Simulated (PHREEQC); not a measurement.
A solution holds 4.5 mmol/kgw KH2PO4 and 48 mmol/kgw HF, at 55 °C. It is in equilibrium with CO2 at log p = -1 (atm). Otherwise closed; pH follows from the charge balance.

Equilibrium calculation in PHREEQC: ion-association model, wateq4f.dat.

This is a speciation only: nothing precipitates in the calculation.

### Question
What pH, ionic strength does the model give?

### Answer
pH 2.46; ionic strength 0.00828 mol/kgw.

### Question
In which forms is F present?

### Answer
HF 81 %, F- 9.8 %, H2F2 5.3 %, HF2- 3.4 % of the F.

Species that the database lacks are ignored. wateq4f.dat counts part of the HF as a dimer, H2F2, which phreeqc.dat doesn't know; its constant is uncertain. H3PO4, which wateq4f.dat lacks, is added to it with the constant of phreeqc.dat. Away from 25 °C the constants follow the database's enthalpies or fits; those with neither stay at their 25 °C values.
